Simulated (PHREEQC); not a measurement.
NH3 is added in steps, without added water, to 1 kg of water holding 0.25 mol/kgw HF, 0.12 mol/kgw KF, 6.4e-07 mol/kgw H4SiO4 and 0.0015 mol/kgw H3PO4, at 25 °C. Oxygen is held at 0.21 atm. CO2 from the air is kept out. Solids allowed: Chalcedony. Others were left out.

Base run: PHREEQC, ion-association model, wateq4f.dat. Each further column changes one thing. The table gives pH.

| NH3 added (mol) | base | diluted 10-fold with water | temperature from 25 to 40 °C | H4SiO4 left out | no solid may form |
|---|---|---|---|---|---|
| 0 | 2.84 | 2.90 | 2.88 | 2.84 | 2.84 |
| 0.1875 | 3.97 | 10.12 | 4.08 | 3.97 | 3.97 |
| 0.3375 | 8.90 | 10.41 | 8.47 | 8.90 | 8.90 |
| 0.525 | 9.41 | 10.61 | 8.98 | 9.41 | 9.41 |
| 0.675 | 9.60 | 10.72 | 9.17 | 9.60 | 9.60 |
| 0.8625 | 9.76 | 10.83 | 9.33 | 9.76 | 9.76 |
| 1.012 | 9.86 | 10.90 | 9.42 | 9.86 | 9.86 |
| 1.2 | 9.95 | 10.97 | 9.52 | 9.95 | 9.95 |

wateq4f.dat counts part of the HF as a dimer, H2F2, which phreeqc.dat doesn't know; its constant is uncertain. H3PO4, which wateq4f.dat lacks, is added to it with the constant of phreeqc.dat. SiF6-2 is the database's only silicon fluoride. Away from 25 °C the constants follow the database's enthalpies or fits; those with neither stay at their 25 °C values.
